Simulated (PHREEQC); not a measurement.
Part of a PHREEQC output (ion-association model, phreeqc.dat) (species under 1e-09 mol/kgw left out):

```
Initial solution 1.

-----------------------------Solution composition------------------------------

	Elements           Molality       Moles

	N(5)              4.300e-04   4.300e-04
	Na                2.600e-02   2.600e-02
	P                 2.600e-02   2.600e-02

----------------------------Description of solution----------------------------

                                       pH  =   3.983      Charge balance
                                       pe  =   4.000
    Specific Conductance (µS/cm,  25°C)  = 1966
                        Density (g/cm³)  =   0.99933
                               Volume (L)  =   1.00382
                        Activity of water  =   0.999
                 Ionic strength (mol/kgw)  =   2.614e-02
                       Mass of water (kg)  =   1.000e+00
                 Total alkalinity (eq/kg)  =  -4.300e-04
                       Temperature (°C)  =  25.00
                  Electrical balance (eq)  =   3.184e-16
 Percent error, 100*(Cat-|An|)/(Cat+|An|)  =   0.00
                               Iterations  =  10
                                  Total H  = 1.110649e+02
                                  Total O  = 5.561151e+01

----------------------------Distribution of species----------------------------

                                               Log       Log       Log    mole V
   Species          Molality    Activity  Molality  Activity     Gamma  cm³/mol

   H+              1.182e-04   1.040e-04    -3.927    -3.983    -0.056      0.00
   H2O             5.551e+01   9.991e-01     1.744    -0.000     0.000     18.07
N(5)          4.300e-04
   NO3-            4.300e-04   3.650e-04    -3.367    -3.438    -0.071     29.61
Na            2.600e-02
   Na+             2.600e-02   2.235e-02    -1.585    -1.651    -0.066     -1.29
   NaHPO4-         6.674e-07   5.758e-07    -6.176    -6.240    -0.064     35.38
P             2.600e-02
   H2PO4-          2.564e-02   2.212e-02    -1.591    -1.655    -0.064     33.36
   H3PO4           3.365e-04   3.386e-04    -3.473    -3.470     0.003     47.41
   HPO4-2          2.408e-05   1.321e-05    -4.618    -4.879    -0.261      7.20
   NaHPO4-         6.674e-07   5.758e-07    -6.176    -6.240    -0.064     35.38

------------------------------Saturation indices-------------------------------

  Phase               SI** log IAP   log K(298 K,   1 atm)

  H2(g)           -16.02    -19.12   -3.10  H2
  H2O(g)           -1.50     -0.00    1.50  H2O
  O2(g)           -51.26    -54.15   -2.89  O2

**For a gas, SI = log10(fugacity). Fugacity = pressure * phi / 1 atm.
  For ideal gases, phi = 1.
```

Question: What share of the P does its main species hold, and what mean charge does dissolved P carry?

Answer: H2PO4- holds 99 % of the P; over all its species the charge per P is -0.99.

No solid was allowed to form. Rows of some solids may be left out of the saturation table. The pe isn't typed and stays at its default of 4, so the indices of metals, sulfur and redox gases mean little.
